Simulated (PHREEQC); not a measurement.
PHREEQC input (ion-association model, phreeqc.dat):

```
SOLUTION 1
  temp 80
  units mg/L
  pH 2.41
  pe 12.4
  Na 2960
  K 117
  Ca 114
  Mg 130
  Cl 784
  S(6) 3520 as SO4
  Pb 3.1
  Br 46.4
  Mn(2) 8.88
END
```

Output (species under 1e-10 mol/kgw left out):

```
Initial solution 1.

-----------------------------Solution composition------------------------------

	Elements           Molality       Moles

	Br                5.852e-04   5.852e-04
	Ca                2.866e-03   2.866e-03
	Cl                2.229e-02   2.229e-02
	K                 3.015e-03   3.015e-03
	Mg                5.389e-03   5.389e-03
	Mn(2)             1.629e-04   1.629e-04
	Na                1.298e-01   1.298e-01
	Pb                1.508e-05   1.508e-05
	S(6)              3.693e-02   3.693e-02

----------------------------Description of solution----------------------------

                                       pH  =   2.410
                                       pe  =  12.400
    Specific Conductance (µS/cm,  80°C)  = 26512
                        Density (g/cm³)  =   0.97813
                               Volume (L)  =   1.03029
                        Activity of water  =   0.997
                 Ionic strength (mol/kgw)  =   1.290e-01
                       Mass of water (kg)  =   1.000e+00
                 Total alkalinity (eq/kg)  =  -1.593e-02
                       Temperature (°C)  =  80.00
                  Electrical balance (eq)  =   6.884e-02
 Percent error, 100*(Cat-|An|)/(Cat+|An|)  =  32.05
                               Iterations  =   8
                                  Total H  = 1.110284e+02
                                  Total O  = 5.565392e+01

----------------------------Distribution of species----------------------------

                                               Log       Log       Log    mole V
   Species          Molality    Activity  Molality  Activity     Gamma  cm³/mol

   H+              4.875e-03   3.890e-03    -2.312    -2.410    -0.098      0.00
   H2O             5.551e+01   9.966e-01     1.744    -0.001     0.000     18.54
Br            5.852e-04
   Br-             5.851e-04   4.139e-04    -3.233    -3.383    -0.150     25.18
   PbBr+           1.141e-07   8.479e-08    -6.943    -7.072    -0.129     (0)
Ca            2.866e-03
   Ca+2            1.963e-03   6.365e-04    -2.707    -3.196    -0.489    -17.63
   CaSO4           8.190e-04   8.437e-04    -3.087    -3.074     0.013      8.66
   CaHSO4+         8.396e-05   6.241e-05    -4.076    -4.205    -0.129     (0)
Cl            2.229e-02
   Cl-             2.228e-02   1.613e-02    -1.652    -1.792    -0.140     17.86
   PbCl+           4.459e-06   3.314e-06    -5.351    -5.480    -0.129      9.27
   MnCl+           2.723e-06   2.030e-06    -5.565    -5.693    -0.128      1.09
   PbCl2           3.455e-08   3.560e-08    -7.461    -7.449     0.013     37.49
   MnCl2           1.388e-08   1.429e-08    -7.858    -7.845     0.013     48.14
   PbCl3-          8.173e-10   6.075e-10    -9.088    -9.216    -0.129     69.53
K             3.015e-03
   K+              2.793e-03   2.014e-03    -2.554    -2.696    -0.142     10.31
   KSO4-           2.226e-04   1.674e-04    -3.652    -3.776    -0.124     34.39
Mg            5.389e-03
   MgSO4           3.099e-03   3.193e-03    -2.509    -2.496     0.013      7.00
   Mg+2            2.289e-03   7.828e-04    -2.640    -3.106    -0.466    -22.91
Mn(2)         1.629e-04
   Mn+2            9.213e-05   3.089e-05    -4.036    -4.510    -0.475    -18.63
   MnSO4           6.803e-05   7.008e-05    -4.167    -4.154     0.013      8.93
   MnCl+           2.723e-06   2.030e-06    -5.565    -5.693    -0.128      1.09
   MnCl2           1.388e-08   1.429e-08    -7.858    -7.845     0.013     48.14
Na            1.298e-01
   Na+             1.253e-01   9.365e-02    -0.902    -1.028    -0.127      0.50
   NaSO4-          4.409e-03   3.315e-03    -2.356    -2.480    -0.124     12.61
Pb            1.508e-05
   Pb+2            5.346e-06   1.632e-06    -5.272    -5.787    -0.515    -15.52
   PbSO4           4.687e-06   4.828e-06    -5.329    -5.316     0.013     (0)
   PbCl+           4.459e-06   3.314e-06    -5.351    -5.480    -0.129      9.27
   Pb(SO4)2-2      4.367e-07   1.333e-07    -6.360    -6.875    -0.515     (0)
   PbBr+           1.141e-07   8.479e-08    -6.943    -7.072    -0.129     (0)
   PbCl2           3.455e-08   3.560e-08    -7.461    -7.449     0.013     37.49
   PbCl3-          8.173e-10   6.075e-10    -9.088    -9.216    -0.129     69.53
S(6)          3.693e-02
   SO4-2           1.725e-02   5.261e-03    -1.763    -2.279    -0.516     17.07
   HSO4-           1.097e-02   8.155e-03    -1.960    -2.089    -0.129     41.77
   NaSO4-          4.409e-03   3.315e-03    -2.356    -2.480    -0.124     12.61
   MgSO4           3.099e-03   3.193e-03    -2.509    -2.496     0.013      7.00
   CaSO4           8.190e-04   8.437e-04    -3.087    -3.074     0.013      8.66
   KSO4-           2.226e-04   1.674e-04    -3.652    -3.776    -0.124     34.39
   CaHSO4+         8.396e-05   6.241e-05    -4.076    -4.205    -0.129     (0)
   MnSO4           6.803e-05   7.008e-05    -4.167    -4.154     0.013      8.93
   PbSO4           4.687e-06   4.828e-06    -5.329    -5.316     0.013     (0)
   Pb(SO4)2-2      4.367e-07   1.333e-07    -6.360    -6.875    -0.515     (0)

------------------------------Saturation indices-------------------------------

  Phase               SI** log IAP   log K(353 K,   1 atm)

  Anglesite        -0.52     -8.07   -7.54  PbSO4
  Gypsum           -0.74     -5.48   -4.74  CaSO4:2H2O
  H2(g)           -29.84    -32.97   -3.13  H2
  H2O(g)           -0.34     -0.00    0.33  H2O
  Halite           -4.43     -2.82    1.61  NaCl
  Hausmannite     -19.00     30.54   49.54  Mn3O4
  Manganite       -10.22     15.12   25.34  MnOOH
  O2(g)            -8.35    -11.46   -3.11  O2
  Pb(OH)2          -7.52     -0.97    6.55  Pb(OH)2
  Pyrochroite     -14.89      0.31   15.20  Mn(OH)2
  Pyrolusite       -4.02     29.93   33.95  MnO2:H2O
  Sylvite          -5.62     -4.49    1.13  KCl

**For a gas, SI = log10(fugacity). Fugacity = pressure * phi / 1 atm.
  For ideal gases, phi = 1.
```

Precipitation was switched off in this run. At this temperature some constants are extrapolated from 25 °C, and those without enthalpy data are left unchanged. Rows of some solids may be left out of the saturation table. Solids whose constants lack an enthalpy keep their 25 °C log K in the table.
